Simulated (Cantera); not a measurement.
Standard-state values (1 bar) from the NASA 1993 polynomials, evaluated with Cantera. Values are per mole of reaction as written; species without (g) are pure solids or liquids, kept so even where they would boil at 1 bar. VN, VO: taken at fixed stoichiometry.

Problem. Between 748 and 1948 K, where is each reaction favourable under standard conditions?
- 2 N₂O(g) + 12 OH(g) + 7 V₂O₃ = 4 NH₃(g) + 7 V₂O₅
- 4 VO + 2 NH₃(g) = 2 VO₂(g) + 3 H₂(g) + 2 VN
- 6 VO₂(g) + 2 VN = 4 V₂O₃ + N₂(g)

Solution. 
- 2 N₂O(g) + 12 OH(g) + 7 V₂O₃ = 4 NH₃(g) + 7 V₂O₅: ΔG° is -1898 kJ at 748 K and -417 kJ at 1948 K; it stays negative (K > 1). ΔH° is -2662 kJ and ΔS° -1153 J/K at 1948 K.
- 4 VO + 2 NH₃(g) = 2 VO₂(g) + 3 H₂(g) + 2 VN: ΔG° is 581 kJ at 748 K and 79 kJ at 1948 K; it stays positive (K < 1). ΔH° is 835 kJ and ΔS° 388 J/K at 1948 K.
- 6 VO₂(g) + 2 VN = 4 V₂O₃ + N₂(g): ΔG° is -2265 kJ at 748 K and -1208 kJ at 1948 K; it stays negative (K > 1). ΔH° is -2777 kJ and ΔS° -806 J/K at 1948 K.
